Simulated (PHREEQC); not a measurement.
Part of a PHREEQC output (ion-association model, phreeqc.dat) (species under 1e-09 mol/kgw left out):

```
Initial solution 1.

-----------------------------Solution composition------------------------------

	Elements           Molality       Moles

	F                 2.520e-02   2.520e-02
	N(-3)             2.400e-02   2.400e-02

----------------------------Description of solution----------------------------

                                       pH  =   4.675      Charge balance
                                       pe  =   4.000
    Specific Conductance (µS/cm,  52°C)  = 4689
                        Density (g/cm³)  =   0.98760
                               Volume (L)  =   1.01348
                        Activity of water  =   0.999
                 Ionic strength (mol/kgw)  =   2.402e-02
                       Mass of water (kg)  =   1.000e+00
                 Total alkalinity (eq/kg)  =  -1.200e-03
                       Temperature (°C)  =  52.00
                  Electrical balance (eq)  =   1.148e-18
 Percent error, 100*(Cat-|An|)/(Cat+|An|)  =   0.00
                               Iterations  =   8
                                  Total H  = 1.111096e+02
                                  Total O  = 5.550622e+01

----------------------------Distribution of species----------------------------

                                               Log       Log       Log    mole V
   Species          Molality    Activity  Molality  Activity     Gamma  cm³/mol

   H+              2.408e-05   2.113e-05    -4.618    -4.675    -0.057      0.00
   OH-             3.426e-09   2.913e-09    -8.465    -8.536    -0.070     -3.64
   H2O             5.551e+01   9.992e-01     1.744    -0.000     0.000     18.25
F             2.520e-02
   F-              2.391e-02   2.033e-02    -1.621    -1.692    -0.070     -1.41
   HF              1.068e-03   1.074e-03    -2.972    -2.969     0.002     13.38
   HF2-            1.112e-04   9.506e-05    -3.954    -4.022    -0.068     22.77
N(-3)         2.400e-02
   NH4+            2.400e-02   2.025e-02    -1.620    -1.694    -0.074     18.41
   NH3             3.103e-06   3.120e-06    -5.508    -5.506     0.002     24.86

------------------------------Saturation indices-------------------------------

  Phase               SI** log IAP   log K(325 K,   1 atm)

  H2(g)           -17.47    -20.61   -3.14  H2
  H2O(g)           -0.87     -0.00    0.87  H2O
  NH3(g)           -6.79     -5.51    1.29  NH3
  O2(g)           -40.14    -43.18   -3.04  O2

**For a gas, SI = log10(fugacity). Fugacity = pressure * phi / 1 atm.
  For ideal gases, phi = 1.
```

Problem. What share of the F does its main species hold, and what mean charge does dissolved F carry?

Solution. F- holds 95 % of the F; over all its species the charge per F is -0.95.

Precipitation was switched off in this run. At this temperature some constants are extrapolated from 25 °C, and those without enthalpy data are left unchanged. Rows of some solids may be left out of the saturation table. The pe isn't typed and stays at its default of 4, so the indices of metals, sulfur and redox gases mean little. Solids whose constants lack an enthalpy keep their 25 °C log K in the table.
